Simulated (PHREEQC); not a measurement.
Predominance of Ag at 25 °C: total Ag 3e-05 mol/kgw, in an inert sodium salt; pH is set by adding NaOH or an inert acid, and the ionic strength runs from 0.010 to 0.15 mol/kgw over the map. No CO2 enters from the air. The second axis is pe, inside the stability field of water, with full redox equilibrium. Solids allowed: Ag2O, AgMetal. Others were left out.  Each point names the form that holds most of the Ag.

Model: ion-association model, wateq4f.dat, run in PHREEQC.

**Question.** Which form predominates at each of these points? (1) pH 1, pe 17 (Eh 1.01 V); (2) pH 5, pe 3.5 (Eh 0.21 V); (3) pH 4, pe 12.5 (Eh 0.74 V); (4) pH 7, pe -5.5 (Eh -0.33 V).

**Answer.** (1) Ag+; (2) AgMetal (solid); (3) Ag+; (4) AgMetal (solid).

Phases and species missing from the database can't appear, and slow reactions may keep a real system off this map.
